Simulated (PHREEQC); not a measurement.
# Mixed reagents with single salt, acid or base: speciation

Solution A (0.044 mol Cs2SO4 and 0.0012 mol H3AsO3 per kg of water) is mixed with solution B (0.00037 mol Na2HAsO4 per kg of water) at 45 °C; shares are by mass of water, 1 kg in all. The system is closed to oxygen. CO2 from the air is kept out. Only these solids could form: Arsenolite, Mirabilite.

Model: ion-association model, wateq4f.dat, run in PHREEQC.

| share of solution B | pH | H3AsO3 (mol/kgw) | HAsO4-2 (mol/kgw) |
|---|---|---|---|
| 0 | 6.13 | 0.00120 | 1.53e-11 |
| 0.05 | 6.69 | 0.00113 | 8.42e-6 |
| 0.1 | 6.90 | 0.00106 | 2.11e-5 |
| 0.15 | 7.02 | 0.001000 | 3.53e-5 |
| 0.2 | 7.12 | 0.000937 | 5.04e-5 |
| 0.25 | 7.19 | 0.000874 | 6.62e-5 |
| 0.3 | 7.26 | 0.000812 | 8.25e-5 |
| 0.35 | 7.32 | 0.000751 | 9.93e-5 |
| 0.4 | 7.38 | 0.000690 | 0.000116 |
| 0.45 | 7.44 | 0.000629 | 0.000134 |
| 0.5 | 7.49 | 0.000568 | 0.000152 |
| 0.55 | 7.54 | 0.000508 | 0.000170 |
| 0.6 | 7.60 | 0.000448 | 0.000188 |
| 0.65 | 7.66 | 0.000389 | 0.000207 |
| 0.7 | 7.72 | 0.000330 | 0.000226 |
| 0.75 | 7.79 | 0.000272 | 0.000246 |
| 0.8 | 7.86 | 0.000214 | 0.000266 |
| 0.85 | 7.95 | 0.000157 | 0.000287 |
| 0.9 | 8.06 | 0.000101 | 0.000308 |
| 0.95 | 8.22 | 4.76e-5 | 0.000331 |
| 1 | 8.50 | 0 | 0.000356 |

At this temperature some constants are extrapolated from 25 °C, and those without enthalpy data are left unchanged.
